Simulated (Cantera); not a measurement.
TiO2 + C + N2 + CH4 (carbothermic reduction)

Feed: 1 mol TiO2, 0.76 mol C, 3.9 mol N2, 3.4 mol CH4, held at 1000 Pa.

Method: chemical equilibrium by Gibbs-energy minimisation in Cantera with the NASA 1993 tables (ideal gas, pure condensed phases). Candidate condensed phases: C, C6H6, C7H8, C8H18, H2O, Ti, TiC, TiN, TiO, TiO2, Ti2O3, Ti3O5, Ti4O7; 139 gas species. TiN, TiC: taken at fixed stoichiometry. Condensed phases not in the tables: solid solutions among these carbides, nitrides and lower oxides. The numbers say what is thermodynamically allowed, not how fast it happens.

```json
[
 {"T (K)": "1348", "log p H2": "-2.25", "log p N2": "-2.55", "log p CO": "-2.79", "log p H": "-6.76", "log p HCN": "-5.90", "log p C2H2 (acetylene)": "-8.17", "log p HNC": "-7.91", "log p CN": "-13.04", "n C(graphite)": "2.16", "n TiN(s)": "1.00", "n TiC(s)": "0"},
 {"T (K)": "1448", "log p H2": "-2.27", "log p N2": "-2.51", "log p CO": "-2.80", "log p H": "-6.17", "log p HCN": "-5.53", "log p C2H2 (acetylene)": "-7.59", "log p HNC": "-7.38", "log p CN": "-11.84", "n C(graphite)": "1.16", "n TiN(s)": "0", "n TiC(s)": "1.00"},
 {"T (K)": "1548", "log p H2": "-2.27", "log p N2": "-2.51", "log p CO": "-2.80", "log p H": "-5.65", "log p HCN": "-5.23", "log p C2H2 (acetylene)": "-7.08", "log p HNC": "-6.93", "log p CN": "-10.83", "n C(graphite)": "1.15", "n TiN(s)": "0", "n TiC(s)": "1.00"},
 {"T (K)": "1648", "log p H2": "-2.27", "log p N2": "-2.51", "log p CO": "-2.80", "log p H": "-5.19", "log p HCN": "-4.96", "log p C2H2 (acetylene)": "-6.62", "log p HNC": "-6.54", "log p CN": "-9.93", "n C(graphite)": "1.14", "n TiN(s)": "0", "n TiC(s)": "1.00"},
 {"T (K)": "1748", "log p H2": "-2.27", "log p N2": "-2.51", "log p CO": "-2.80", "log p H": "-4.78", "log p HCN": "-4.72", "log p C2H2 (acetylene)": "-6.22", "log p HNC": "-6.19", "log p CN": "-9.14", "n C(graphite)": "1.13", "n TiN(s)": "0", "n TiC(s)": "1.00"},
 {"T (K)": "1848", "log p H2": "-2.28", "log p N2": "-2.52", "log p CO": "-2.80", "log p H": "-4.41", "log p HCN": "-4.51", "log p C2H2 (acetylene)": "-5.86", "log p HNC": "-5.88", "log p CN": "-8.44", "n C(graphite)": "1.12", "n TiN(s)": "0", "n TiC(s)": "1.00"},
 {"T (K)": "1948", "log p H2": "-2.28", "log p N2": "-2.52", "log p CO": "-2.80", "log p H": "-4.09", "log p HCN": "-4.32", "log p C2H2 (acetylene)": "-5.55", "log p HNC": "-5.61", "log p CN": "-7.81", "n C(graphite)": "1.09", "n TiN(s)": "0", "n TiC(s)": "1.00"},
 {"T (K)": "2048", "log p H2": "-2.29", "log p N2": "-2.52", "log p CO": "-2.81", "log p H": "-3.79", "log p HCN": "-4.15", "log p C2H2 (acetylene)": "-5.26", "log p HNC": "-5.36", "log p CN": "-7.24", "n C(graphite)": "1.05", "n TiN(s)": "0", "n TiC(s)": "1.000"},
 {"T (K)": "2148", "log p H2": "-2.30", "log p N2": "-2.53", "log p CO": "-2.81", "log p H": "-3.53", "log p HCN": "-4.01", "log p C2H2 (acetylene)": "-5.01", "log p HNC": "-5.14", "log p CN": "-6.73", "n C(graphite)": "0.999", "n TiN(s)": "0", "n TiC(s)": "1.000"},
 {"T (K)": "2248", "log p H2": "-2.31", "log p N2": "-2.53", "log p CO": "-2.81", "log p H": "-3.29", "log p HCN": "-3.88", "log p C2H2 (acetylene)": "-4.79", "log p HNC": "-4.95", "log p CN": "-6.27", "n C(graphite)": "0.930", "n TiN(s)": "0", "n TiC(s)": "1.000"},
 {"T (K)": "2348", "log p H2": "-2.34", "log p N2": "-2.55", "log p CO": "-2.82", "log p H": "-3.08", "log p HCN": "-3.77", "log p C2H2 (acetylene)": "-4.60", "log p HNC": "-4.78", "log p CN": "-5.84", "n C(graphite)": "0.842", "n TiN(s)": "0", "n TiC(s)": "1.000"},
 {"T (K)": "2448", "log p H2": "-2.38", "log p N2": "-2.56", "log p CO": "-2.83", "log p H": "-2.89", "log p HCN": "-3.68", "log p C2H2 (acetylene)": "-4.44", "log p HNC": "-4.63", "log p CN": "-5.46", "n C(graphite)": "0.735", "n TiN(s)": "0", "n TiC(s)": "0.999"}
]
```
log p: log10 of the partial pressure in bar; n: condensed amount in mol.

At 1348 K the condensed part is C(graphite) + TiN(s). From 1448 K to 2448 K the condensed part is C(graphite) + TiC(s).
